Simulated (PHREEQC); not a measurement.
Part of a PHREEQC output (ion-association model, wateq4f.dat) (species under 1e-09 mol/kgw left out):

```
Initial solution 1.

-----------------------------Solution composition------------------------------

	Elements           Molality       Moles

	Fe(3)             2.200e-02   2.200e-02
	Mn(2)             4.600e-04   4.600e-04
	S(6)              7.446e-02   7.446e-02

----------------------------Description of solution----------------------------

                                       pH  =   1.419      Charge balance
                                       pe  =   4.000
                        Activity of water  =   0.998
                 Ionic strength (mol/kgw)  =   9.604e-02
                       Mass of water (kg)  =   1.000e+00
                 Total alkalinity (eq/kg)  =  -1.260e-01
                       Temperature (°C)  =  25.00
                  Electrical balance (eq)  =   7.353e-13
 Percent error, 100*(Cat-|An|)/(Cat+|An|)  =   0.00
                               Iterations  =  14
                                  Total H  = 1.110946e+02
                                  Total O  = 5.580413e+01

----------------------------Distribution of species----------------------------

                                               Log       Log       Log    mole V
   Species          Molality    Activity  Molality  Activity     Gamma  cm³/mol

   H+              4.607e-02   3.810e-02    -1.337    -1.419    -0.082      0.00
   H2O             5.551e+01   9.980e-01     1.744    -0.001     0.000     18.07
Fe(3)         2.200e-02
   FeSO4+          1.543e-02   1.212e-02    -1.812    -1.916    -0.105     (0)
   FeHSO4+2        3.282e-03   1.237e-03    -2.484    -2.908    -0.424     (0)
   Fe(SO4)2-       2.329e-03   1.825e-03    -2.633    -2.739    -0.106     (0)
   Fe+3            8.876e-04   1.606e-04    -3.052    -3.794    -0.742     (0)
   FeOH+2          7.128e-05   2.716e-05    -4.147    -4.566    -0.419     (0)
   Fe2(OH)2+4      9.852e-07   1.986e-08    -6.006    -7.702    -1.696     (0)
   Fe(OH)2+        2.980e-07   2.356e-07    -6.526    -6.628    -0.102     (0)
Mn(2)         4.600e-04
   Mn+2            3.098e-04   1.255e-04    -3.509    -3.901    -0.392     (0)
   MnSO4           1.502e-04   1.536e-04    -3.823    -3.814     0.010     (0)
S(6)          7.446e-02
   HSO4-           3.272e-02   2.549e-02    -1.485    -1.594    -0.108     (0)
   SO4-2           1.822e-02   6.882e-03    -1.739    -2.162    -0.423     (0)
   FeSO4+          1.543e-02   1.212e-02    -1.812    -1.916    -0.105     (0)
   FeHSO4+2        3.282e-03   1.237e-03    -2.484    -2.908    -0.424     (0)
   Fe(SO4)2-       2.329e-03   1.825e-03    -2.633    -2.739    -0.106     (0)
   MnSO4           1.502e-04   1.536e-04    -3.823    -3.814     0.010     (0)

------------------------------Saturation indices-------------------------------

  Phase               SI** log IAP   log K(298 K,   1 atm)

  Birnessite      -33.83      9.77   43.60  MnO2
  Fe(OH)3(a)       -4.43      0.46    4.89  Fe(OH)3
  Goethite          1.46      0.46   -1.00  FeOOH
  H2(g)           -10.84    -13.99   -3.15  H2
  H2O(g)           -1.51     -0.00    1.51  H2O
  Hausmannite     -53.39      7.64   61.03  Mn3O4
  Hematite          4.93      0.92   -4.01  Fe2O3
  JarositeH        -3.23     -8.62   -5.39  (H3O)Fe3(SO4)2(OH)6
  Maghemite        -5.46      0.92    6.39  Fe2O3
  Manganite       -20.99      4.35   25.34  MnOOH
  MnSO4            -8.73     -6.06    2.67  MnSO4
  Nsutite         -32.79      9.77   42.56  MnO2
  O2(g)           -61.51    -64.41   -2.89  O2
  Pyrochroite     -16.27     -1.07   15.20  Mn(OH)2
  Pyrolusite      -31.61      9.77   41.38  MnO2

**For a gas, SI = log10(fugacity). Fugacity = pressure * phi / 1 atm.
  For ideal gases, phi = 1.
```

Q: What share of the Fe does its main species hold, and what mean charge does dissolved Fe carry?

A: FeSO4+ holds 70 % of the Fe; over all its species the charge per Fe is 1.02.

This is a speciation only: nothing precipitates in the calculation. The solution is supersaturated, for example in Hematite (slow to form), Goethite (slow to form), so a real one may precipitate; this is no full list. Rows of some solids may be left out of the saturation table. The pe isn't typed and stays at its default of 4, so the indices of metals, sulfur and redox gases mean little.
